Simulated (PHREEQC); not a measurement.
PHREEQC input (ion-association model, wateq4f.dat):

```
SOLUTION_SPECIES
  PO4-3 + 3H+ = H3PO4  # constants of phreeqc.dat
    -log_k 21.721
    -delta_h -10.1 kJ
SOLUTION 1
  temp 44
  units mmol/kgw
  pH 7 charge
  P 22
  N(5) 0.66
  As(5) 0.15
END
```

Output (species under 1e-12 mol/kgw left out):

```
Initial solution 1.

-----------------------------Solution composition------------------------------

	Elements           Molality       Moles

	As(5)             1.500e-04   1.500e-04
	N(5)              6.600e-04   6.600e-04
	P                 2.200e-02   2.200e-02

----------------------------Description of solution----------------------------

                                       pH  =   2.054      Charge balance
                                       pe  =   4.000
                        Activity of water  =   0.999
                 Ionic strength (mol/kgw)  =   9.691e-03
                       Mass of water (kg)  =   1.000e+00
                 Total alkalinity (eq/kg)  =  -2.281e-02
                       Temperature (°C)  =  44.00
                  Electrical balance (eq)  =  -1.902e-14
 Percent error, 100*(Cat-|An|)/(Cat+|An|)  =  -0.00
                               Iterations  =   9
                                  Total H  = 1.110795e+02
                                  Total O  = 5.559680e+01

----------------------------Distribution of species----------------------------

                                               Log       Log       Log    mole V
   Species          Molality    Activity  Molality  Activity     Gamma  cm³/mol

   H+              9.691e-03   8.834e-03    -2.014    -2.054    -0.040      0.00
   OH-             4.651e-12   4.178e-12   -11.332   -11.379    -0.047     (0)
   H2O             5.551e+01   9.994e-01     1.744    -0.000     0.000     18.19
As(5)         1.500e-04
   H3AsO4          9.787e-05   9.809e-05    -4.009    -4.008     0.001     (0)
   H2AsO4-         5.213e-05   4.691e-05    -4.283    -4.329    -0.046     (0)
   HAsO4-2         6.055e-10   3.971e-10    -9.218    -9.401    -0.183     (0)
N(5)          6.600e-04
   NO3-            6.600e-04   5.918e-04    -3.180    -3.228    -0.047     (0)
P             2.200e-02
   H3PO4           1.302e-02   1.305e-02    -1.885    -1.884     0.001     (0)
   H2PO4-          8.978e-03   8.109e-03    -2.047    -2.091    -0.044     (0)
   HPO4-2          9.508e-08   6.299e-08    -7.022    -7.201    -0.179     (0)

------------------------------Saturation indices-------------------------------

  Phase               SI** log IAP   log K(317 K,   1 atm)

  As2O5(cr)       -15.91     -8.02    7.90  As2O5
  H2(g)           -12.11    -15.33   -3.23  H2
  H2O(g)           -1.05     -0.00    1.05  H2O
  O2(g)           -52.94    -55.95   -3.00  O2

**For a gas, SI = log10(fugacity). Fugacity = pressure * phi / 1 atm.
  For ideal gases, phi = 1.
```

Precipitation was switched off in this run. Complexes and solids missing from the database can't appear. H3PO4, which wateq4f.dat lacks, is added to it with the constant of phreeqc.dat. Away from 25 °C the constants follow the database's enthalpies or fits; those with neither stay at their 25 °C values. Rows of some solids may be left out of the saturation table. The pe isn't typed and stays at its default of 4, so the indices of metals, sulfur and redox gases mean little. Solids whose constants lack an enthalpy keep their 25 °C log K in the table.
